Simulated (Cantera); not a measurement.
Cantera with NASA thermochemical tables; ideal gases at 1 bar, condensed phases pure. Values are per mole of reaction as written; species without (g) are pure solids or liquids, kept so even where they would boil at 1 bar.

Question: Between 300 and 1548 K, where is each reaction favourable under standard conditions?
- CrN + H₂O₂(g) → Cr + NO₂(g) + 2 H(g)
- 6 OH(g) + 2 Cr₂N → 2 Cr₂O₃ + 3 H₂(g) + N₂(g)
- 4 Cr₂N + 2 N₂O(g) → O₂(g) + 8 CrN

Answer: 
- CrN + H₂O₂(g) → Cr + NO₂(g) + 2 H(g): ΔG° is 657 kJ at 300 K and 366 kJ at 1548 K; it stays positive (K < 1). ΔH° is 738 kJ and ΔS° 240 J/K at 1548 K.
- 6 OH(g) + 2 Cr₂N → 2 Cr₂O₃ + 3 H₂(g) + N₂(g): ΔG° is -2108 kJ at 300 K and -1527 kJ at 1548 K; it stays negative (K > 1). ΔH° is -2240 kJ and ΔS° -461 J/K at 1548 K.
- 4 Cr₂N + 2 N₂O(g) → O₂(g) + 8 CrN: ΔG° is -540 kJ at 300 K and -331 kJ at 1548 K; it stays negative (K > 1). ΔH° is -603 kJ and ΔS° -176 J/K at 1548 K.
